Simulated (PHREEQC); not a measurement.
PHREEQC input (ion-association model, wateq4f.dat):

```
SOLUTION 1
  temp 25
  units mol/kgw
  pH 7 charge
  F 0.904
  N(-3) 0.302
  Si 0.15
  As(5) 0.00049
  S(6) 0.0005
END
```

Output (species under 1e-12 mol/kgw left out):

```
Initial solution 1.

-----------------------------Solution composition------------------------------

	Elements           Molality       Moles

	As(5)             4.900e-04   4.900e-04
	F                 9.040e-01   9.040e-01
	N(-3)             3.020e-01   3.020e-01
	S(6)              5.000e-04   5.000e-04
	Si                1.500e-01   1.500e-01

----------------------------Description of solution----------------------------

                                       pH  =   2.911      Charge balance
                                       pe  =   4.000
                        Activity of water  =   0.992
                 Ionic strength (mol/kgw)  =   4.533e-01
                       Mass of water (kg)  =   1.000e+00
                 Total alkalinity (eq/kg)  =  -6.035e-01
                       Temperature (°C)  =  25.00
                  Electrical balance (eq)  =   3.830e-15
 Percent error, 100*(Cat-|An|)/(Cat+|An|)  =   0.00
                               Iterations  =  13
                                  Total H  = 1.122272e+02
                                  Total O  = 5.551135e+01

----------------------------Distribution of species----------------------------

                                               Log       Log       Log    mole V
   Species          Molality    Activity  Molality  Activity     Gamma  cm³/mol

   H+              1.597e-03   1.226e-03    -2.797    -2.911    -0.115      0.00
   OH-             1.265e-11   8.100e-12   -10.898   -11.092    -0.194     (0)
   H2O             5.551e+01   9.922e-01     1.744    -0.003     0.000     18.07
As(5)         4.900e-04
   H2AsO4-         4.219e-04   3.086e-04    -3.375    -3.511    -0.136     (0)
   H3AsO4          6.802e-05   7.550e-05    -4.167    -4.122     0.045     (0)
   HAsO4-2         6.084e-08   1.741e-08    -7.216    -7.759    -0.543     (0)
F             9.040e-01
   SiF6-2          1.497e-01   3.334e-02    -0.825    -1.477    -0.652     (0)
   HF              2.904e-03   3.224e-03    -2.537    -2.492     0.045     (0)
   F-              2.737e-03   1.753e-03    -2.563    -2.756    -0.194     (0)
   HF2-            3.386e-05   2.168e-05    -4.470    -4.664    -0.194     (0)
   H2F2            2.440e-05   2.709e-05    -4.613    -4.567     0.045     (0)
N(-3)         3.020e-01
   NH4+            3.018e-01   2.207e-01    -0.520    -0.656    -0.136     (0)
   NH4SO4-         2.300e-04   1.580e-04    -3.638    -3.801    -0.163     (0)
   NH3             1.026e-07   1.026e-07    -6.989    -6.989     0.000     (0)
S(6)          5.000e-04
   SO4-2           2.602e-04   5.557e-05    -3.585    -4.255    -0.670     (0)
   NH4SO4-         2.300e-04   1.580e-04    -3.638    -3.801    -0.163     (0)
   HSO4-           9.847e-06   6.625e-06    -5.007    -5.179    -0.172     (0)
Si            1.500e-01
   SiF6-2          1.497e-01   3.334e-02    -0.825    -1.477    -0.652     (0)
   H4SiO4          2.931e-04   3.253e-04    -3.533    -3.488     0.045     (0)
   H3SiO4-         5.950e-11   3.911e-11   -10.225   -10.408    -0.182     (0)

------------------------------Saturation indices-------------------------------

  Phase               SI** log IAP   log K(298 K,   1 atm)

  As2O5(cr)       -16.46     -8.23    8.23  As2O5
  Chalcedony        0.07     -3.48   -3.55  SiO2
  Cristobalite      0.11     -3.48   -3.59  SiO2
  H2(g)           -13.82    -16.97   -3.15  H2
  H2O(g)           -1.51     -0.00    1.51  H2O
  NH3(g)           -8.76     -6.99    1.77  NH3
  O2(g)           -55.55    -58.44   -2.89  O2
  Quartz            0.50     -3.48   -3.98  SiO2
  Silicagel        -0.46     -3.48   -3.02  SiO2
  SiO2(a)          -0.77     -3.48   -2.71  SiO2

**For a gas, SI = log10(fugacity). Fugacity = pressure * phi / 1 atm.
  For ideal gases, phi = 1.
```

Precipitation was switched off in this run. The solution is supersaturated, for example in Quartz (slow to form), Chalcedony (slow to form), so a real one may precipitate; this is no full list. Species that the database lacks are ignored. SiF6-2 is the database's only silicon fluoride. Rows of some solids may be left out of the saturation table. The pe isn't typed and stays at its default of 4, so the indices of metals, sulfur and redox gases mean little.
